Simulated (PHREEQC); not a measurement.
Synthetic water in mg/L, 25 °C, pH 3.8, pe 11.9: Na 259; K 46.7; Ca 33.2; Mg 22.4; Cl 128; S(6) as SO4 717; Zn 1.57; Al 24.9.

Valence states are taken as typed.

Model: ion-association model, wateq4f.dat, run in PHREEQC.

Q: Give the saturation index SI = log(IAP/K) of Mirabilite (Na2SO4:10H2O), Gibbsite (Al(OH)3), Gypsum (CaSO4:2H2O), before anything precipitates. Which could form?

A: Mirabilite -5.41; Gibbsite -0.96; Gypsum -1.37. All of them are undersaturated. (pH 3.80.)
